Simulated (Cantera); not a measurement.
An adiabatic, constant-volume homogeneous reactor starts with CH4 : O2 : N2 : H2O = 1 : 3.39 : 12.7 : 0.026 (molar parts), equivalence ratio 0.59, at 1800 K and 1.38 atm.

Cantera simulation using GRI-Mech 3.0 (53 species, 325 reactions); the numbers are that mechanism's predictions, not measurements.

x: mole fraction; the columns are a selection and need not sum to one.

```tsv
t (s)	T (K)	P (bar)	x CH4	x O2	x HO2	x H2O2	x HCO	x CH2O
2.00e-6	1800	1.40	0.0584	0.198	?	2.48e-8	5.09e-11	4.85e-7
4.31e-6	1800	1.40	0.0584	0.198	?	6.17e-8	3.17e-10	2.68e-6
9.28e-6	1800	1.40	0.0583	0.198	?	1.40e-7	2.21e-9	1.48e-5
2.00e-5	1799	1.40	0.0580	0.198	?	3.12e-7	2.19e-8	8.87e-5
4.31e-5	1804	1.40	0.0560	0.197	?	1.10e-6	5.45e-7	0.000676
9.28e-5	2650	2.14	<1e-12	0.0802	?	2.70e-7	3.13e-8	9.88e-11
0.000200	2833	2.26	<1e-12	0.0784	1.76e-5	5.33e-7	1.64e-8	8.75e-11
0.000431	2828	2.26	<1e-12	0.0759	1.70e-5	5.23e-7	1.59e-8	8.61e-11
0.000928	2819	2.25	<1e-12	0.0728	1.62e-5	5.07e-7	1.53e-8	8.45e-11
0.00200	2814	2.24	<1e-12	0.0709	1.58e-5	4.97e-7	1.50e-8	8.34e-11
0.00431	2813	2.24	<1e-12	0.0705	1.57e-5	4.95e-7	1.49e-8	8.32e-11
0.00928	2813	2.24	<1e-12	0.0705	1.57e-5	4.95e-7	1.49e-8	8.32e-11
0.0200	2813	2.24	<1e-12	0.0705	1.57e-5	4.95e-7	1.49e-8	8.32e-11
0.0431	2813	2.24	<1e-12	0.0705	1.57e-5	4.95e-7	1.49e-8	8.32e-11
0.0928	2813	2.24	<1e-12	0.0705	1.57e-5	4.95e-7	1.49e-8	8.32e-11
0.200	2813	2.24	<1e-12	0.0705	1.57e-5	4.95e-7	1.49e-8	8.32e-11
```

### Question
What belongs in the gaps?

### Answer

- 2.00e-6, x HO2: 2.51e-6
- 4.31e-6, x HO2: 5.33e-6
- 9.28e-6, x HO2: 1.11e-5
- 2.00e-5, x HO2: 2.25e-5
- 4.31e-5, x HO2: 6.42e-5
- 9.28e-5, x HO2: 1.18e-5
